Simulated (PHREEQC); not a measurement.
PHREEQC input (ion-association model, wateq4f.dat):

```
SOLUTION_MASTER_SPECIES
  Tma  Tma+  0  Tma  74.145  # tetramethylammonium, taken as a free cation
SOLUTION_SPECIES
  Tma+ = Tma+
    -log_k 0
    -gamma 4.0 0
SOLUTION 1
  temp 70
  units mol/kgw
  pH 7 charge
  Na 0.01152
  Si 0.00026
  Cl 0.5
  Tma 0.5
END
```

Output (species under 1e-08 mol/kgw left out):

```
Initial solution 1.

-----------------------------Solution composition------------------------------

	Elements           Molality       Moles

	Cl                5.000e-01   5.000e-01
	Na                1.152e-02   1.152e-02
	Si                2.600e-04   2.600e-04
	Tma               5.000e-01   5.000e-01

----------------------------Description of solution----------------------------

                                       pH  =  10.654      Charge balance
                                       pe  =   4.000
                        Activity of water  =   0.983
                 Ionic strength (mol/kgw)  =   5.115e-01
                       Mass of water (kg)  =   1.000e+00
                 Total alkalinity (eq/kg)  =   1.152e-02
                       Temperature (°C)  =  70.00
                  Electrical balance (eq)  =  -4.163e-15
 Percent error, 100*(Cat-|An|)/(Cat+|An|)  =  -0.00
                               Iterations  =  10
                                  Total H  = 1.110244e+02
                                  Total O  = 5.551850e+01

----------------------------Distribution of species----------------------------

                                               Log       Log       Log    mole V
   Species          Molality    Activity  Molality  Activity     Gamma  cm³/mol

   OH-             1.124e-02   6.827e-03    -1.949    -2.166    -0.217     (0)
   H2O             5.551e+01   9.826e-01     1.744    -0.008     0.000     18.43
Cl            5.000e-01
   Cl-             5.000e-01   3.090e-01    -0.301    -0.510    -0.209     (0)
Na            1.152e-02
   Na+             1.152e-02   7.877e-03    -1.939    -2.104    -0.165     (0)
Si            2.600e-04
   H3SiO4-         2.331e-04   1.459e-04    -3.632    -3.836    -0.203     (0)
   H2SiO4-2        2.096e-05   4.235e-06    -4.679    -5.373    -0.695     (0)
   H4SiO4          5.922e-06   6.662e-06    -5.228    -5.176     0.051     (0)
Tma           5.000e-01
   Tma+            5.000e-01   3.130e-01    -0.301    -0.504    -0.203     (0)

------------------------------Saturation indices-------------------------------

  Phase               SI** log IAP   log K(343 K,   1 atm)

  Chalcedony       -2.06     -5.16   -3.10  SiO2
  Cristobalite     -2.10     -5.16   -3.06  SiO2
  H2(g)           -29.31    -32.63   -3.32  H2
  H2O(g)           -0.51     -0.01    0.50  H2O
  Halite           -4.28     -2.61    1.67  NaCl
  O2(g)           -11.43    -14.52   -3.09  O2
  Quartz           -1.76     -5.16   -3.40  SiO2
  Silicagel        -2.57     -5.16   -2.59  SiO2
  SiO2(a)          -2.77     -5.16   -2.39  SiO2

**For a gas, SI = log10(fugacity). Fugacity = pressure * phi / 1 atm.
  For ideal gases, phi = 1.
```

No solid was allowed to form. (CH3)4N+ isn't in the database: it is added as a free cation with an ion size of 4 Å. At this temperature some constants are extrapolated from 25 °C, and those without enthalpy data are left unchanged. Rows of some solids may be left out of the saturation table. The pe isn't typed and stays at its default of 4, so the indices of metals, sulfur and redox gases mean little. Solids whose constants lack an enthalpy keep their 25 °C log K in the table.
